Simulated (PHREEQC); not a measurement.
Part of a PHREEQC output (ion-association model, phreeqc.dat) (species under 1e-09 mol/kgw left out):

```
Initial solution 1.

-----------------------------Solution composition------------------------------

	Elements           Molality       Moles

	B                 4.800e-01   4.800e-01
	Na                2.400e-01   2.400e-01
	P                 6.000e-01   6.000e-01

----------------------------Description of solution----------------------------

                                       pH  =   1.949      Charge balance
                                       pe  =   4.000
    Specific Conductance (µS/cm,  41°C)  = 26665
                        Density (g/cm³)  =   1.03901
                               Volume (L)  =   1.05269
                        Activity of water  =   0.977
                 Ionic strength (mol/kgw)  =   2.544e-01
                       Mass of water (kg)  =   1.000e+00
                 Total alkalinity (eq/kg)  =  -3.600e-01
                       Temperature (°C)  =  41.00
                  Electrical balance (eq)  =   3.841e-10
 Percent error, 100*(Cat-|An|)/(Cat+|An|)  =   0.00
                               Iterations  =  10
                                  Total H  = 1.140124e+02
                                  Total O  = 5.934622e+01

----------------------------Distribution of species----------------------------

                                               Log       Log       Log    mole V
   Species          Molality    Activity  Molality  Activity     Gamma  cm³/mol

   H+              1.436e-02   1.125e-02    -1.843    -1.949    -0.106      0.00
   H2O             5.551e+01   9.773e-01     1.744    -0.010     0.000     18.16
B             4.800e-01
   H3BO3           4.800e-01   5.090e-01    -0.319    -0.293     0.025     40.23
   H2BO3-          4.696e-08   3.434e-08    -7.328    -7.464    -0.136     (0)
Na            2.400e-01
   Na+             2.400e-01   1.752e-01    -0.620    -0.756    -0.137     -0.23
   NaHPO4-         5.220e-07   3.788e-07    -6.282    -6.422    -0.139     55.40
P             6.000e-01
   H3PO4           3.456e-01   3.665e-01    -0.461    -0.436     0.025     48.11
   H2PO4-          2.543e-01   1.846e-01    -0.595    -0.734    -0.139     33.67
   HPO4-2          4.190e-06   1.109e-06    -5.378    -5.955    -0.577      8.07
   NaHPO4-         5.220e-07   3.788e-07    -6.282    -6.422    -0.139     55.40

------------------------------Saturation indices-------------------------------

  Phase               SI** log IAP   log K(314 K,   1 atm)

  H2(g)           -11.98    -15.11   -3.13  H2
  H2O(g)           -1.13     -0.01    1.12  H2O
  O2(g)           -54.28    -57.27   -2.99  O2

**For a gas, SI = log10(fugacity). Fugacity = pressure * phi / 1 atm.
  For ideal gases, phi = 1.
```

Q: What share of the P does its main species hold, and what mean charge does dissolved P carry?

A: H3PO4 holds 58 % of the P; over all its species the charge per P is -0.42.

No solid was allowed to form. Species that the database lacks are ignored. Away from 25 °C the constants follow the database's enthalpies or fits; those with neither stay at their 25 °C values. Rows of some solids may be left out of the saturation table. The pe isn't typed and stays at its default of 4, so the indices of metals, sulfur and redox gases mean little. Solids whose constants lack an enthalpy keep their 25 °C log K in the table.
